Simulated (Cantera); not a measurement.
A closed system holds: 1 mol CHF3, 0.076 mol Si, equilibrated at 1523 K and 9.20 Pa.

These are equilibrium values from Cantera (NASA tables, ideal gas, pure condensed phases), not measurements of a reactor. Gases not in the tables: C2F6 and larger saturated fluorocarbons. Equilibrium is a limit: real reactors are often held back by kinetics, nucleation or transport.

```
species             before     after
----------------  --------  --------
HF                   0.664     0.882
H2                   <1e-9    0.0783
SiF4                0.0505    0.0389
CF4                  0.279     <1e-9
CF2                0.00330     <1e-9
CF3               0.000162     <1e-9
H                  5.57e-8  0.000674
F                  0.00224   2.45e-7
SiF3               8.01e-8  0.000563
C(graphite), mol     0.574     1.000
```
Gas species are given as mole fractions.

Question: Which change was made?
A. CHF3 replaced by CH2F2
B. Si from 0.076 to 0.27 mol
C. pressure from 9.20 Pa to 73.0 Pa
D. temperature from 1523 K to 1400 K

Answer: A, CHF3 replaced by CH2F2. The tables' values for SiF3 are old estimates; treat these amounts as uncertain
